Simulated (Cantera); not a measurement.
Cantera with NASA thermochemical tables; ideal gases at 1 bar, condensed phases pure. Values are per mole of reaction as written; species without (g) are pure solids or liquids, kept so even where they would boil at 1 bar.

Task: Between 825 and 1025 K, where is each reaction favourable under standard conditions?
- 7 N(g) + 2 Cr₂O₃ = 3 NO₂(g) + 4 CrN
- H₂O₂(g) + 4 CrN = 2 H(g) + 4 Cr + 2 N₂O(g)

Result: 
- 7 N(g) + 2 Cr₂O₃ = 3 NO₂(g) + 4 CrN: ΔG° is -1088 kJ at 825 K and -1004 kJ at 1025 K; it stays negative (K > 1). ΔH° is -1437 kJ and ΔS° -422 J/K at 1025 K.
- H₂O₂(g) + 4 CrN = 2 H(g) + 4 Cr + 2 N₂O(g): ΔG° is 896 kJ at 825 K and 822 kJ at 1025 K; it stays positive (K < 1). ΔH° is 1200 kJ and ΔS° 369 J/K at 1025 K.
